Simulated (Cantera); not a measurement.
Input: 1 mol SiC, 0.093 mol CO2, 380 mol N2, held at 10.0 Torr.

Cantera equilibrium calculation (NASA polynomials, part measured and part estimated; ideal gas, pure solids and liquids). Candidate condensed phases: C, Si, SiC, SiO2, Si2N2O, Si3N4; 34 gas species. Equilibrium is a limit: real reactors are often held back by kinetics, nucleation or transport.

At 1723 K, list the 4 most abundant gas species with their mole fractions, and the condensed phases.

N2 0.999, CO 0.000373, SiO 0.000117, Si 1.04e-5. Condensed: SiC(s).
